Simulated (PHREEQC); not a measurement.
PHREEQC input (ion-association model, wateq4f.dat):

```
SOLUTION 1
  temp 20
  units mol/kgw
  pH 7 charge
  S(6) 0.08
  Cu(2) 0.024
  Cl 0.00084
  Na 0.00084
END
```

Output (species under 1e-10 mol/kgw left out):

```
Initial solution 1.

-----------------------------Solution composition------------------------------

	Elements           Molality       Moles

	Cl                8.400e-04   8.400e-04
	Cu(2)             2.400e-02   2.400e-02
	Na                8.400e-04   8.400e-04
	S(6)              8.000e-02   8.000e-02

----------------------------Description of solution----------------------------

                                       pH  =   1.282      Charge balance
                                       pe  =   4.000
                        Activity of water  =   0.997
                 Ionic strength (mol/kgw)  =   1.344e-01
                       Mass of water (kg)  =   1.000e+00
                 Total alkalinity (eq/kg)  =  -1.120e-01
                       Temperature (°C)  =  20.00
                  Electrical balance (eq)  =   2.733e-12
 Percent error, 100*(Cat-|An|)/(Cat+|An|)  =   0.00
                               Iterations  =   8
                                  Total H  = 1.111244e+02
                                  Total O  = 5.582622e+01

----------------------------Distribution of species----------------------------

                                               Log       Log       Log    mole V
   Species          Molality    Activity  Molality  Activity     Gamma  cm³/mol

   H+              6.410e-02   5.221e-02    -1.193    -1.282    -0.089      0.00
   H2O             5.551e+01   9.973e-01     1.744    -0.001     0.000     18.05
Cl            8.400e-04
   Cl-             8.302e-04   6.175e-04    -3.081    -3.209    -0.128     (0)
   CuCl+           9.831e-06   7.369e-06    -5.007    -5.133    -0.125     (0)
   CuCl2           2.243e-09   2.313e-09    -8.649    -8.636     0.013     (0)
Cu(2)         2.400e-02
   Cu+2            1.534e-02   5.687e-03    -1.814    -2.245    -0.431     (0)
   CuSO4           8.651e-03   8.922e-03    -2.063    -2.050     0.013     (0)
   CuCl+           9.831e-06   7.369e-06    -5.007    -5.133    -0.125     (0)
   CuCl2           2.243e-09   2.313e-09    -8.649    -8.636     0.013     (0)
   CuOH+           1.449e-09   1.086e-09    -8.839    -8.964    -0.125     (0)
Na            8.400e-04
   Na+             8.089e-04   6.206e-04    -3.092    -3.207    -0.115     (0)
   NaSO4-          3.105e-05   2.397e-05    -4.508    -4.620    -0.112     (0)
S(6)          8.000e-02
   HSO4-           4.790e-02   3.631e-02    -1.320    -1.440    -0.120     (0)
   SO4-2           2.342e-02   7.959e-03    -1.630    -2.099    -0.469     (0)
   CuSO4           8.651e-03   8.922e-03    -2.063    -2.050     0.013     (0)
   NaSO4-          3.105e-05   2.397e-05    -4.508    -4.620    -0.112     (0)

------------------------------Saturation indices-------------------------------

  Phase               SI** log IAP   log K(293 K,   1 atm)

  Antlerite       -12.00     -3.71    8.29  Cu3(OH)4SO4
  Atacamite       -11.43     -3.86    7.57  Cu2(OH)3Cl
  Brochantite     -18.73     -3.39   15.34  Cu4(OH)6SO4
  Chalcanthite     -1.69     -4.35   -2.66  CuSO4:5H2O
  Cu(OH)2          -8.51      0.32    8.83  Cu(OH)2
  CuOCuSO4        -16.00     -4.03   11.97  CuO:CuSO4
  CuSO4            -7.58     -4.34    3.24  CuSO4
  H2(g)           -10.56    -13.69   -3.13  H2
  H2O(g)           -1.64     -0.00    1.64  H2O
  Halite           -7.99     -6.42    1.57  NaCl
  Langite         -20.68     -3.39   17.29  Cu4(OH)6SO4:H2O
  Melanothallite  -12.55     -8.66    3.88  CuCl2
  Mirabilite       -7.17     -8.53   -1.35  Na2SO4:10H2O
  O2(g)           -63.78    -66.64   -2.85  O2
  Tenorite         -7.49      0.32    7.81  CuO
  Thenardite       -8.34     -8.51   -0.17  Na2SO4

**For a gas, SI = log10(fugacity). Fugacity = pressure * phi / 1 atm.
  For ideal gases, phi = 1.
```

Precipitation was switched off in this run. Rows of some solids may be left out of the saturation table. The pe isn't typed and stays at its default of 4, so the indices of metals, sulfur and redox gases mean little.
